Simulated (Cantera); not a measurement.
# Adiabatic ignition

An adiabatic, constant-pressure homogeneous reactor starts with 4.42 % C₂H₄, 20.1 % O₂, 75.5 % N₂, at 1775 K and 480000 Pa.

Cantera simulation using GRI-Mech 3.0 (53 species, 325 reactions); the numbers are that mechanism's predictions, not measurements. GRI-Mech 3.0 was tuned for natural gas; its chemistry of ethylene as a main component is partial and can be far from experiment.

```
t (s)     T (K)   x C₂H₄    x O₂     x CH₄   x C₂H₂      x NO     x H₂     x HO₂
--------  -----  -------  ------  --------  -------  --------  -------  --------
1.00e-6    1775   0.0441   0.201   1.28e-7  4.92e-5  1.37e-12  5.47e-5   8.52e-6
3.35e-6    2113  0.00725   0.146  0.000585  0.00341   7.25e-7   0.0178  0.000575
1.12e-5    2664   <1e-12  0.0741    <1e-12   <1e-12  0.000287  0.00627   1.52e-5
3.77e-5    2866   <1e-12  0.0713    <1e-12   <1e-12   0.00182  0.00390   1.81e-5
0.000126   2877   <1e-12  0.0688    <1e-12   <1e-12   0.00658  0.00370   1.83e-5
0.000423   2866   <1e-12  0.0646    <1e-12   <1e-12    0.0157  0.00368   1.71e-5
0.00142    2860   <1e-12  0.0623    <1e-12   <1e-12    0.0208  0.00367   1.65e-5
0.00475    2860   <1e-12  0.0622    <1e-12   <1e-12    0.0209  0.00367   1.64e-5
0.0159     2860   <1e-12  0.0622    <1e-12   <1e-12    0.0209  0.00367   1.64e-5
0.0534     2860   <1e-12  0.0622    <1e-12   <1e-12    0.0209  0.00367   1.64e-5
0.179      2860   <1e-12  0.0622    <1e-12   <1e-12    0.0209  0.00367   1.64e-5
0.600      2860   <1e-12  0.0622    <1e-12   <1e-12    0.0209  0.00367   1.64e-5
```
x: mole fraction; the columns are a selection and need not sum to one.

```
Item                                                              Result
---------------------------------  -------------------------------------
time of steepest temperature rise                                3.53 µs
temperature at 0.600 s                                            2860 K
equilibrium temperature                                           2860 K
x(C₂H₄) at 0.600 s                 <1e-12 (gas-phase equilibrium <1e-12)
x(O₂) at 0.600 s                   0.0622 (gas-phase equilibrium 0.0622)
x(CH₄) at 0.600 s                  <1e-12 (gas-phase equilibrium <1e-12)
```
